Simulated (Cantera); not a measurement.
Predominance diagram of Sr at 527 °C against the partial pressures of O₂ and F₂ (log10, bar). Standard-state values (1 bar) from the NASA 1993 polynomials, evaluated with Cantera. Candidates: Sr(s), SrF₂(s), SrO(s). Only these pure phases compete in this equilibrium. Not in the tables: the peroxide, oxide halides.

```
log p(F₂) \ log p(O₂)
        columns: -56, -53.2, -50.4, -47.6, -44.8, -42, -39.2, -36.4, -33.6, -30.8, -28, -25.2, -22.4, -19.6, -16.8, -14, -11.2, -8.4, -5.6, -2.8, 0
      1  A A A A A A A A A A A A A A A A A A A A A
   -2.8  A A A A A A A A A A A A A A A A A A A A A
   -6.6  A A A A A A A A A A A A A A A A A A A A A
  -10.4  A A A A A A A A A A A A A A A A A A A A A
  -14.1  A A A A A A A A A A A A A A A A A A A A A
  -17.9  A A A A A A A A A A A A A A A A A A A A A
  -21.7  A A A A A A A A A A A A A A A A A A A A A
  -25.5  A A A A A A A A A A A A A A A A A A A A A
  -29.3  A A A A A A A A A A A A A A A A A A A A A
  -33.1  A A A A A A A A A A A A A A A A A A A A A
  -36.9  A A A A A A A A A A A A A A A A A A A A A
  -40.6  A A A A A A A A A A A A A A A A A A B B B
  -44.4  A A A A A A A A A A A A A A A B B B B B B
  -48.2  A A A A A A A A A A A A A B B B B B B B B
    -52  A A A A A A A A A A B B B B B B B B B B B
```

A: SrF₂(s); B: SrO(s).
